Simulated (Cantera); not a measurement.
Input (Python, Cantera) and output of one run.

```python
import numpy as np
import cantera as ct

gas_names = """
    C CF CF2 CF3 CF4 C2 C2F2 C2F4 C3 C4 C5 F F2
""".split()
cond_names = """
    C(gr)
""".split()


# ... load() reads the species with a 1 bar reference pressure and builds the phases ...
atoms = {
    'CF4': {'C': 1, 'F': 4},
}
top_T = {'C(gr)': 4500}  # K; cautious upper limits of use, not melting points


# ... equilibrate(T, P, feed) seeds the gas with the atoms and calls Mixture.equilibrate('TP', solver="vcs", rtol=1e-11, max_steps=5000) ...
results = []
feed = {'CF4': 1}  # mol
T = 1123.15  # K
P = 2  # Pa
mix = equilibrate(T, P, feed)
results.append((T, P, feed, dict(zip(mix.species_names, mix.species_moles))))
print(gas.report(threshold=0.0001))
for i in range(1, mix.n_phases):
    print(f"{mix.phase(i).name:16s} {mix.phase_moles(i):12.5e} mol")
```

Output:

```
       temperature   1123.2 K
          pressure   2 Pa
           density   1.8848e-05 kg/m^3
  mean mol. weight   88.004 kg/kmol
   phase of matter   gas

                          1 kg             1 kmol
                     ---------------   ---------------
          enthalpy       -9.7768e+06        -8.604e+08  J
   internal energy       -9.8829e+06       -8.6974e+08  J
           entropy            5256.7        4.6262e+05  J/K
    Gibbs function       -1.5681e+07         -1.38e+09  J
 heat capacity c_p            1138.9        1.0023e+05  J/K
 heat capacity c_v            1044.4             91913  J/K

                      mass frac. Y      mole frac. X     chem. pot. / RT
                     ---------------   ---------------   ---------------
               CF4                 1                 1           -147.78
     [  +12 minor]        1.6364e-06        4.4166e-06

C(gr)             0.00000e+00 mol
```

Equilibrium computed with Cantera from the NASA thermochemical tables; the gas is ideal and each condensed phase is pure. Gases not in the tables: C2F6 and larger saturated fluorocarbons.
